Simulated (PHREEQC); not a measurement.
PHREEQC input (ion-association model, phreeqc.dat):

```
SOLUTION 1
  temp 25
  units mol/kgw
  pH 7 charge
  F 0.00086
  Si 3e-05
  N(-3) 6e-05
END
```

Output (species under 1e-10 mol/kgw left out):

```
Initial solution 1.

-----------------------------Solution composition------------------------------

	Elements           Molality       Moles

	F                 8.600e-04   8.600e-04
	N(-3)             6.000e-05   6.000e-05
	Si                3.000e-05   3.000e-05

----------------------------Description of solution----------------------------

                                       pH  =   3.349      Charge balance
                                       pe  =   4.000
    Specific Conductance (µS/cm,  25°C)  = 190
                        Density (g/cm³)  =   0.99706
                               Volume (L)  =   1.00297
                        Activity of water  =   1.000
                 Ionic strength (mol/kgw)  =   5.196e-04
                       Mass of water (kg)  =   1.000e+00
                 Total alkalinity (eq/kg)  =  -8.000e-04
                       Temperature (°C)  =  25.00
                  Electrical balance (eq)  =   3.752e-19
 Percent error, 100*(Cat-|An|)/(Cat+|An|)  =   0.00
                               Iterations  =   8
                                  Total H  = 1.110136e+02
                                  Total O  = 5.550634e+01

----------------------------Distribution of species----------------------------

                                               Log       Log       Log    mole V
   Species          Molality    Activity  Molality  Activity     Gamma  cm³/mol

   H+              4.595e-04   4.481e-04    -3.338    -3.349    -0.011      0.00
   H2O             5.551e+01   1.000e+00     1.744    -0.000     0.000     18.07
F             8.600e-04
   F-              5.188e-04   5.054e-04    -3.285    -3.296    -0.011     -1.32
   HF              3.397e-04   3.397e-04    -3.469    -3.469     0.000     12.50
   HF2-            6.761e-07   6.588e-07    -6.170    -6.181    -0.011     22.05
   SiF6-2          3.382e-08   3.050e-08    -7.471    -7.516    -0.045     42.54
N(-3)         6.000e-05
   NH4+            6.000e-05   5.844e-05    -4.222    -4.233    -0.011     17.96
Si            3.000e-05
   H4SiO4          2.997e-05   2.997e-05    -4.523    -4.523     0.000     52.08
   SiF6-2          3.382e-08   3.050e-08    -7.471    -7.516    -0.045     42.54

------------------------------Saturation indices-------------------------------

  Phase               SI** log IAP   log K(298 K,   1 atm)

  Chalcedony       -0.97     -4.52   -3.55  SiO2
  H2(g)           -14.75    -17.85   -3.10  H2
  H2O(g)           -1.50     -0.00    1.50  H2O
  NH3(g)          -11.93    -10.13    1.80  NH3
  O2(g)           -53.79    -56.69   -2.89  O2
  Quartz           -0.54     -4.52   -3.98  SiO2
  SiO2(a)          -1.81     -4.52   -2.71  SiO2

**For a gas, SI = log10(fugacity). Fugacity = pressure * phi / 1 atm.
  For ideal gases, phi = 1.
```

Precipitation was switched off in this run. Species that the database lacks are ignored. SiF6-2 is the database's only silicon fluoride. Rows of some solids may be left out of the saturation table. The pe isn't typed and stays at its default of 4, so the indices of metals, sulfur and redox gases mean little.
